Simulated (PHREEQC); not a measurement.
PHREEQC input (ion-association model, phreeqc.dat):

```
SOLUTION 1
  temp 20
  units mol/kgw
  pH 7 charge
  F 0.2195
  Si 0.036
  B 0.0008
  Cl 0.0142
END
```

Output (species under 1e-10 mol/kgw left out):

```
Initial solution 1.

-----------------------------Solution composition------------------------------

	Elements           Molality       Moles

	B                 8.000e-04   8.000e-04
	Cl                1.420e-02   1.420e-02
	F                 2.195e-01   2.195e-01
	Si                3.600e-02   3.600e-02

----------------------------Description of solution----------------------------

                                       pH  =   1.158      Charge balance
                                       pe  =   4.000
    Specific Conductance (µS/cm,  20°C)  = 22521
                        Density (g/cm³)  =   1.00213
                               Volume (L)  =   1.00372
                        Activity of water  =   0.998
                 Ionic strength (mol/kgw)  =   1.198e-01
                       Mass of water (kg)  =   1.000e+00
                 Total alkalinity (eq/kg)  =  -2.337e-01
                       Temperature (°C)  =  20.00
                  Electrical balance (eq)  =   2.335e-11
 Percent error, 100*(Cat-|An|)/(Cat+|An|)  =   0.00
                               Iterations  =  12
                                  Total H  = 1.111091e+02
                                  Total O  = 5.551092e+01

----------------------------Distribution of species----------------------------

                                               Log       Log       Log    mole V
   Species          Molality    Activity  Molality  Activity     Gamma  cm³/mol

   H+              8.486e-02   6.952e-02    -1.071    -1.158    -0.087      0.00
   H2O             5.551e+01   9.976e-01     1.744    -0.001     0.000     18.05
B             8.000e-04
   BF4-            5.847e-04   4.519e-04    -3.233    -3.345    -0.112     (0)
   H3BO3           1.846e-04   1.897e-04    -3.734    -3.722     0.012     38.83
   BF3OH-          2.659e-05   2.055e-05    -4.575    -4.687    -0.112     (0)
   BF2(OH)2-       4.122e-06   3.186e-06    -5.385    -5.497    -0.112     (0)
   BF(OH)3-        7.128e-09   5.509e-09    -8.147    -8.259    -0.112     (0)
Cl            1.420e-02
   Cl-             1.420e-02   1.072e-02    -1.848    -1.970    -0.122     18.19
F             2.195e-01
   SiF6-2          3.497e-02   1.250e-02    -1.456    -1.903    -0.447     43.36
   HF              7.138e-03   7.337e-03    -2.146    -2.134     0.012     12.26
   BF4-            5.847e-04   4.519e-04    -3.233    -3.345    -0.112     (0)
   F-              1.027e-04   7.693e-05    -3.989    -4.114    -0.125     -1.10
   BF3OH-          2.659e-05   2.055e-05    -4.575    -4.687    -0.112     (0)
   BF2(OH)2-       4.122e-06   3.186e-06    -5.385    -5.497    -0.112     (0)
   HF2-            2.687e-06   2.077e-06    -5.571    -5.683    -0.112     22.09
   BF(OH)3-        7.128e-09   5.509e-09    -8.147    -8.259    -0.112     (0)
Si            3.600e-02
   SiF6-2          3.497e-02   1.250e-02    -1.456    -1.903    -0.447     43.36
   H4SiO4          1.029e-03   1.058e-03    -2.988    -2.976     0.012     52.53

------------------------------Saturation indices-------------------------------

  Phase               SI** log IAP   log K(293 K,   1 atm)

  Chalcedony        0.64     -2.97   -3.61  SiO2
  H2(g)           -10.36    -13.44   -3.09  H2
  H2O(g)           -1.63     -0.00    1.63  H2O
  O2(g)           -64.28    -67.14   -2.85  O2
  Quartz            1.08     -2.97   -4.06  SiO2
  SiO2(a)          -0.22     -2.97   -2.75  SiO2

**For a gas, SI = log10(fugacity). Fugacity = pressure * phi / 1 atm.
  For ideal gases, phi = 1.
```

No solid was allowed to form. Examples of supersaturated solids here: Quartz (slow to form), Chalcedony (slow to form). Others may be too. Complexes and solids missing from the database can't appear. SiF6-2 is the database's only silicon fluoride. Real BF4- forms and hydrolyses slowly; the run takes it at equilibrium. Rows of some solids may be left out of the saturation table. The pe isn't typed and stays at its default of 4, so the indices of metals, sulfur and redox gases mean little. The printed conductance leaves out ions that have no diffusion coefficient in the database.
